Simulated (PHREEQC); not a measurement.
LiOH is added in steps, without added water, to 1 kg of water holding 1.4 mmol/kgw HBr, 9.8 mmol/kgw ZnSO4 and 1.5 mmol/kgw MgCl2, at 30 °C. Oxygen is held at 0.21 atm. CO2 from the air is kept out. The run lets Brucite, Zn(OH)2-a, Zn4(OH)6SO4, Zn5(OH)8Cl2, Epsomite, Goslarite precipitate or redissolve, and no other solid.

Base run: PHREEQC, ion-association model, wateq4f.dat. Each further column changes one thing. The table gives pH.

```json
[
 {"LiOH added (mol)": "0", "base": "3.04", "ZnSO4 left out": "[?]", "temperature from 30 to 25 °C": "3.03", "HBr left out": "5.67", "no solid may form": "3.04"},
 {"LiOH added (mol)": "0.003", "base": "6.81", "ZnSO4 left out": "9.89", "temperature from 30 to 25 °C": "6.80", "HBr left out": "6.84", "no solid may form": "[?]"},
 {"LiOH added (mol)": "0.00525", "base": "6.86", "ZnSO4 left out": "10.75", "temperature from 30 to 25 °C": "6.86", "HBr left out": "6.90", "no solid may form": "8.31"},
 {"LiOH added (mol)": "0.00825", "base": "6.95", "ZnSO4 left out": "[?]", "temperature from 30 to 25 °C": "6.95", "HBr left out": "7.01", "no solid may form": "8.52"},
 {"LiOH added (mol)": "0.01125", "base": "7.09", "ZnSO4 left out": "11.63", "temperature from 30 to 25 °C": "7.09", "HBr left out": "7.19", "no solid may form": "8.68"},
 {"LiOH added (mol)": "0.0135", "base": "7.27", "ZnSO4 left out": "11.75", "temperature from 30 to 25 °C": "7.27", "HBr left out": "7.49", "no solid may form": "8.80"},
 {"LiOH added (mol)": "0.0165", "base": "9.48", "ZnSO4 left out": "11.87", "temperature from 30 to 25 °C": "9.49", "HBr left out": "9.50", "no solid may form": "8.99"},
 {"LiOH added (mol)": "0.01875", "base": "9.51", "ZnSO4 left out": "[?]", "temperature from 30 to 25 °C": "9.51", "HBr left out": "9.52", "no solid may form": "9.21"},
 {"LiOH added (mol)": "0.02175", "base": "9.96", "ZnSO4 left out": "12.01", "temperature from 30 to 25 °C": "10.12", "HBr left out": "[?]", "no solid may form": "10.19"},
 {"LiOH added (mol)": "0.02475", "base": "10.68", "ZnSO4 left out": "12.08", "temperature from 30 to 25 °C": "10.84", "HBr left out": "11.09", "no solid may form": "10.88"},
 {"LiOH added (mol)": "0.027", "base": "11.23", "ZnSO4 left out": "12.12", "temperature from 30 to 25 °C": "11.39", "HBr left out": "11.40", "no solid may form": "11.11"},
 {"LiOH added (mol)": "0.03", "base": "11.53", "ZnSO4 left out": "[?]", "temperature from 30 to 25 °C": "11.69", "HBr left out": "11.62", "no solid may form": "11.33"}
]
```

Problem. What belongs in the gaps?

Solution. 
- 0, ZnSO4 left out: 2.89
- 0.003, no solid may form: 8.03
- 0.00825, ZnSO4 left out: 11.38
- 0.01875, ZnSO4 left out: 11.94
- 0.02175, HBr left out: 10.14
- 0.03, ZnSO4 left out: 12.17

 In at least one series the solution becomes supersaturated in solids that the run did not let form, among them Brucite, Zn(OH)2-a, Zn4(OH)6SO4, Zn5(OH)8Cl2. Solids allowed in the column 'ZnSO4 left out': Brucite.
